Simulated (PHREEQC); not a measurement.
Part of a PHREEQC output (ion-association model, wateq4f.dat) (species under 1e-09 mol/kgw left out):

```
Initial solution 1.

-----------------------------Solution composition------------------------------

	Elements           Molality       Moles

	Cl                4.500e-03   4.500e-03
	Na                6.700e-03   6.700e-03
	S(6)              1.100e-03   1.100e-03

----------------------------Description of solution----------------------------

                                       pH  =   6.342      Charge balance
                                       pe  =   4.000
                        Activity of water  =   1.000
                 Ionic strength (mol/kgw)  =   7.736e-03
                       Mass of water (kg)  =   1.000e+00
                 Total alkalinity (eq/kg)  =  -4.036e-16
                       Temperature (°C)  =  82.00
                  Electrical balance (eq)  =   2.056e-15
 Percent error, 100*(Cat-|An|)/(Cat+|An|)  =   0.00
                               Iterations  =   4
                                  Total H  = 1.110124e+02
                                  Total O  = 5.551062e+01

----------------------------Distribution of species----------------------------

                                               Log       Log       Log    mole V
   Species          Molality    Activity  Molality  Activity     Gamma  cm³/mol

   OH-             6.503e-07   5.854e-07    -6.187    -6.233    -0.046     (0)
   H+              4.989e-07   4.552e-07    -6.302    -6.342    -0.040      0.00
   H2O             5.551e+01   9.998e-01     1.744    -0.000     0.000     18.56
Cl            4.500e-03
   Cl-             4.500e-03   4.052e-03    -2.347    -2.392    -0.046     (0)
Na            6.700e-03
   Na+             6.668e-03   6.018e-03    -2.176    -2.221    -0.045     (0)
   NaSO4-          3.214e-05   2.908e-05    -4.493    -4.536    -0.043     (0)
S(6)          1.100e-03
   SO4-2           1.068e-03   7.119e-04    -2.972    -3.148    -0.176     (0)
   NaSO4-          3.214e-05   2.908e-05    -4.493    -4.536    -0.043     (0)
   HSO4-           1.515e-07   1.367e-07    -6.820    -6.864    -0.045     (0)

------------------------------Saturation indices-------------------------------

  Phase               SI** log IAP   log K(355 K,   1 atm)

  H2(g)           -20.68    -24.04   -3.36  H2
  H2O(g)           -0.27     -0.00    0.27  H2O
  Halite           -6.30     -4.61    1.69  NaCl
  Mirabilite       -8.71     -7.59    1.12  Na2SO4:10H2O
  O2(g)           -25.75    -28.86   -3.11  O2
  Thenardite       -7.34     -7.59   -0.25  Na2SO4

**For a gas, SI = log10(fugacity). Fugacity = pressure * phi / 1 atm.
  For ideal gases, phi = 1.
```

### Question
What share of the S does its main species hold, and what mean charge does dissolved S carry?

### Answer
SO4-2 holds 97 % of the S; over all its species the charge per S is -1.97.

This is a speciation only: nothing precipitates in the calculation. Constants without temperature data keep their 25 °C values here. Rows of some solids may be left out of the saturation table. The pe isn't typed and stays at its default of 4, so the indices of metals, sulfur and redox gases mean little. Solids whose constants lack an enthalpy keep their 25 °C log K in the table.
